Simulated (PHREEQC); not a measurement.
Dissolve 0.017 mol CdCl2, 0.06 mol H3BO3 and 0.0037 mol FeSO4 per kg of water at 25 °C. Closed to the air; pH follows from the charge balance.

Computed with PHREEQC (ion-association model, phreeqc.dat).

**Question.** Give the saturation index SI = log(IAP/K) of Cd(OH)2 (Cd(OH)2), Melanterite (FeSO4:7H2O), before anything precipitates. Which could form?

**Answer.** Cd(OH)2 -5.66; Melanterite -3.54. All of them are undersaturated. (pH 5.23.)
